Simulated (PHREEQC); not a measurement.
Part of a PHREEQC output (ion-association model, wateq4f.dat) (species under 1e-09 mol/kgw left out):

```
Initial solution 1.

-----------------------------Solution composition------------------------------

	Elements           Molality       Moles

	Br                3.200e-04   3.200e-04
	Cl                2.800e-01   2.800e-01
	Mn(2)             6.000e-03   6.000e-03
	Na                3.200e-04   3.200e-04
	Ni                1.400e-01   1.400e-01
	S(6)              6.000e-03   6.000e-03

----------------------------Description of solution----------------------------

                                       pH  =   5.754      Charge balance
                                       pe  =   4.000
                        Activity of water  =   0.993
                 Ionic strength (mol/kgw)  =   3.701e-01
                       Mass of water (kg)  =   1.000e+00
                 Total alkalinity (eq/kg)  =  -1.041e-16
                       Temperature (°C)  =  20.00
                  Electrical balance (eq)  =  -3.536e-14
 Percent error, 100*(Cat-|An|)/(Cat+|An|)  =  -0.00
                               Iterations  =   6
                                  Total H  = 1.110124e+02
                                  Total O  = 5.553022e+01

----------------------------Distribution of species----------------------------

                                               Log       Log       Log    mole V
   Species          Molality    Activity  Molality  Activity     Gamma  cm³/mol

   H+              2.272e-06   1.763e-06    -5.644    -5.754    -0.110      0.00
   OH-             5.806e-09   3.825e-09    -8.236    -8.417    -0.181     (0)
   H2O             5.551e+01   9.933e-01     1.744    -0.003     0.000     18.05
Br            3.200e-04
   Br-             2.905e-04   2.128e-04    -3.537    -3.672    -0.135     (0)
   NiBr+           2.947e-05   2.159e-05    -4.531    -4.666    -0.135     (0)
Cl            2.800e-01
   Cl-             2.461e-01   1.642e-01    -0.609    -0.785    -0.176     (0)
   NiCl+           1.806e-02   1.323e-02    -1.743    -1.878    -0.135     (0)
   NiCl2           7.245e-03   7.889e-03    -2.140    -2.103     0.037     (0)
   MnCl+           1.212e-03   8.497e-04    -2.917    -3.071    -0.154     (0)
   MnCl2           5.594e-05   6.091e-05    -4.252    -4.215     0.037     (0)
   MnCl3-          3.929e-06   2.755e-06    -5.406    -5.560    -0.154     (0)
Mn(2)         6.000e-03
   Mn+2            4.615e-03   1.270e-03    -2.336    -2.896    -0.560     (0)
   MnCl+           1.212e-03   8.497e-04    -2.917    -3.071    -0.154     (0)
   MnSO4           1.133e-04   1.234e-04    -3.946    -3.909     0.037     (0)
   MnCl2           5.594e-05   6.091e-05    -4.252    -4.215     0.037     (0)
   MnCl3-          3.929e-06   2.755e-06    -5.406    -5.560    -0.154     (0)
   MnOH+           1.733e-08   1.215e-08    -7.761    -7.915    -0.154     (0)
Na            3.200e-04
   Na+             3.191e-04   2.293e-04    -3.496    -3.640    -0.143     (0)
   NaSO4-          9.425e-07   6.701e-07    -6.026    -6.174    -0.148     (0)
Ni            1.400e-01
   Ni+2            1.114e-01   3.207e-02    -0.953    -1.494    -0.541     (0)
   NiCl+           1.806e-02   1.323e-02    -1.743    -1.878    -0.135     (0)
   NiCl2           7.245e-03   7.889e-03    -2.140    -2.103     0.037     (0)
   NiSO4           3.310e-03   3.604e-03    -2.480    -2.443     0.037     (0)
   NiBr+           2.947e-05   2.159e-05    -4.531    -4.666    -0.135     (0)
   NiOH+           2.381e-06   1.745e-06    -5.623    -5.758    -0.135     (0)
   Ni(SO4)2-2      4.227e-07   1.217e-07    -6.374    -6.915    -0.541     (0)
S(6)          6.000e-03
   NiSO4           3.310e-03   3.604e-03    -2.480    -2.443     0.037     (0)
   SO4-2           2.575e-03   6.021e-04    -2.589    -3.220    -0.631     (0)
   MnSO4           1.133e-04   1.234e-04    -3.946    -3.909     0.037     (0)
   NaSO4-          9.425e-07   6.701e-07    -6.026    -6.174    -0.148     (0)
   Ni(SO4)2-2      4.227e-07   1.217e-07    -6.374    -6.915    -0.541     (0)
   HSO4-           1.347e-07   9.274e-08    -6.871    -7.033    -0.162     (0)

------------------------------Saturation indices-------------------------------

  Phase               SI** log IAP   log K(293 K,   1 atm)

  Birnessite      -15.49     28.11   43.60  MnO2
  Bunsenite        -2.74     10.01   12.75  NiO
  H2(g)           -19.51    -22.64   -3.13  H2
  H2O(g)           -1.64     -0.00    1.64  H2O
  Halite           -5.99     -4.42    1.57  NaCl
  Hausmannite     -16.96     45.33   62.29  Mn3O4
  Manganite        -6.98     18.36   25.34  MnOOH
  Mirabilite       -9.18    -10.53   -1.35  Na2SO4:10H2O
  MnCl2:4H2O       -6.97     -4.48    2.49  MnCl2:4H2O
  MnSO4            -8.98     -6.12    2.86  MnSO4
  Morenosite       -2.34     -4.73   -2.40  NiSO4:7H2O
  Ni(OH)2          -0.41     10.01   10.42  Ni(OH)2
  Ni4(OH)6SO4      -6.69     25.31   32.00  Ni4(OH)6SO4
  Nsutite         -14.45     28.11   42.56  MnO2
  O2(g)           -45.90    -48.76   -2.85  O2
  Pyrochroite      -6.59      8.61   15.20  Mn(OH)2
  Pyrolusite      -14.08     28.11   42.19  MnO2
  Retgersite       -2.68     -4.73   -2.05  NiSO4:6H2O
  Thenardite      -10.33    -10.50   -0.17  Na2SO4

**For a gas, SI = log10(fugacity). Fugacity = pressure * phi / 1 atm.
  For ideal gases, phi = 1.
```

What share of the Br does its main species hold, and what mean charge does dissolved Br carry?

Br- holds 91 % of the Br; over all its species the charge per Br is -0.82.

This is a speciation only: nothing precipitates in the calculation. Rows of some solids may be left out of the saturation table. The pe isn't typed and stays at its default of 4, so the indices of metals, sulfur and redox gases mean little.
